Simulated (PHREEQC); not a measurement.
PHREEQC input (ion-association model, phreeqc.dat):

```
SOLUTION 1
  temp 20
  units mmol/kgw
  pH 7 charge
  S(6) 35.6
  Fe(3) 4.4
  N(5) 0.231
  Al 0.077
  Li 24
  C(4) 1 CO2(g) -1
END
```

Output (species under 1e-12 mol/kgw left out):

```
Initial solution 1.

-----------------------------Solution composition------------------------------

	Elements           Molality       Moles

	Al                7.700e-05   7.700e-05
	C(4)              3.856e-03   3.856e-03  Equilibrium with CO2(g)
	Fe(3)             4.400e-03   4.400e-03
	Li                2.400e-02   2.400e-02
	N(5)              2.310e-04   2.310e-04
	S(6)              3.560e-02   3.560e-02

----------------------------Description of solution----------------------------

                                       pH  =   1.765      Charge balance
                                       pe  =   4.000
    Specific Conductance (µS/cm,  20°C)  = 8396
                        Density (g/cm³)  =   1.00136
                               Volume (L)  =   1.00269
                        Activity of water  =   0.999
                 Ionic strength (mol/kgw)  =   6.592e-02
                       Mass of water (kg)  =   1.000e+00
                 Total alkalinity (eq/kg)  =  -4.280e-02
                       Total CO2 (mol/kg)  =   3.856e-03
                       Temperature (°C)  =  20.00
                  Electrical balance (eq)  =  -1.138e-15
 Percent error, 100*(Cat-|An|)/(Cat+|An|)  =  -0.00
                               Iterations  =  16
                                  Total H  = 1.110465e+02
                                  Total O  = 5.565705e+01

----------------------------Distribution of species----------------------------

                                               Log       Log       Log    mole V
   Species          Molality    Activity  Molality  Activity     Gamma  cm³/mol

   H+              2.038e-02   1.719e-02    -1.691    -1.765    -0.074      0.00
   H2O             5.551e+01   9.986e-01     1.744    -0.001     0.000     18.05
Al            7.700e-05
   AlSO4+          5.502e-05   4.429e-05    -4.260    -4.354    -0.094     (0)
   Al(SO4)2-       1.217e-05   9.800e-06    -4.915    -5.009    -0.094     (0)
   Al+3            9.656e-06   2.088e-06    -5.015    -5.680    -0.665    -40.97
   AlHSO4+2        1.531e-07   6.482e-08    -6.815    -7.188    -0.373     (0)
   AlOH+2          1.973e-09   8.671e-10    -8.705    -9.062    -0.357    -27.05
C(4)          3.856e-03
   CO2             3.855e-03   3.914e-03    -2.414    -2.407     0.007     34.19
   (CO2)2          2.337e-07   2.373e-07    -6.631    -6.625     0.007     68.37
   HCO3-           1.159e-07   9.436e-08    -6.936    -7.025    -0.089     24.64
Fe(3)         4.400e-03
   FeSO4+          3.374e-03   2.734e-03    -2.472    -2.563    -0.091     (0)
   Fe(SO4)2-       5.208e-04   4.201e-04    -3.283    -3.377    -0.093     (0)
   FeHSO4+2        2.990e-04   1.266e-04    -3.524    -3.898    -0.373     (0)
   Fe+3            1.801e-04   3.895e-05    -3.744    -4.409    -0.665     (0)
   FeOH+2          2.512e-05   1.083e-05    -4.600    -4.965    -0.366     (0)
   Fe(OH)2+        2.109e-07   1.717e-07    -6.676    -6.765    -0.089     (0)
   Fe2(OH)2+4      1.212e-07   3.893e-09    -6.917    -8.410    -1.493     (0)
   Fe3(OH)4+5      4.806e-11   2.232e-13   -10.318   -12.651    -2.333     (0)
   Fe(OH)3         1.014e-12   1.029e-12   -11.994   -11.988     0.007     (0)
Li            2.400e-02
   Li+             2.326e-02   1.907e-02    -1.633    -1.720    -0.086     -1.06
   LiSO4-          7.361e-04   5.964e-04    -3.133    -3.224    -0.091     (0)
N(5)          2.310e-04
   NO3-            2.310e-04   1.819e-04    -3.636    -3.740    -0.104     29.19
S(6)          3.560e-02
   SO4-2           1.673e-02   7.164e-03    -1.777    -2.145    -0.368     14.61
   HSO4-           1.334e-02   1.076e-02    -1.875    -1.968    -0.093     40.11
   FeSO4+          3.374e-03   2.734e-03    -2.472    -2.563    -0.091     (0)
   LiSO4-          7.361e-04   5.964e-04    -3.133    -3.224    -0.091     (0)
   Fe(SO4)2-       5.208e-04   4.201e-04    -3.283    -3.377    -0.093     (0)
   FeHSO4+2        2.990e-04   1.266e-04    -3.524    -3.898    -0.373     (0)
   AlSO4+          5.502e-05   4.429e-05    -4.260    -4.354    -0.094     (0)
   Al(SO4)2-       1.217e-05   9.800e-06    -4.915    -5.009    -0.094     (0)
   AlHSO4+2        1.531e-07   6.482e-08    -6.815    -7.188    -0.373     (0)

------------------------------Saturation indices-------------------------------

  Phase               SI** log IAP   log K(293 K,   1 atm)

  Al(OH)3(a)      -11.52     -0.39   11.13  Al(OH)3
  CO2(g)           -1.00     -2.41   -1.41  CO2	 Pressure   0.1 atm, phi 0.999
  Fe(OH)3(a)       -4.01      0.88    4.89  Fe(OH)3
  Gibbsite         -8.78     -0.39    8.40  Al(OH)3
  Goethite          1.70      0.88   -0.82  FeOOH
  H2(g)           -11.57    -14.66   -3.09  H2
  H2O(g)           -1.63     -0.00    1.63  H2O
  Hematite          5.39      1.77   -3.62  Fe2O3
  O2(g)           -61.85    -64.71   -2.85  O2

**For a gas, SI = log10(fugacity). Fugacity = pressure * phi / 1 atm.
  For ideal gases, phi = 1.
```

This is a speciation only: nothing precipitates in the calculation. The solution is supersaturated, for example in Hematite (slow to form), Goethite (slow to form), so a real one may precipitate; this is no full list. Complexes and solids missing from the database can't appear. Rows of some solids may be left out of the saturation table. The pe isn't typed and stays at its default of 4, so the indices of metals, sulfur and redox gases mean little. The printed conductance leaves out ions that have no diffusion coefficient in the database.
